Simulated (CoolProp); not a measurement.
The fluid at 357.17 K and 0.853 MPa expands adiabatically to 0.174 MPa with isentropic efficiency 1. The same conditions are run with several fluids, on thermodynamics alone (safety and materials aside).

Values from CoolProp's reference Helmholtz-energy equation of state of each fluid (R227EA: Lemmon 2016; R1123: Akasaka 2020; ethane: Bücker 2006; nitrogen: Span 2000; R1132(E): Akasaka 2024).

### Question
Rank R227EA, R1123, ethane, nitrogen, R1132(E) by work (kJ/kg), highest first.

### Answer
ethane (136), nitrogen (135), R1132(E) (63.7), R1123 (50.6), R227EA (24.4)

```tsv
fluid	final temperature (K)	final density (kg/m³)
R227EA	321.7	11.5
R1123	295.0	5.94
ethane	278.4	2.30
nitrogen	226.5	2.59
R1132(E)	286.1	4.79
```
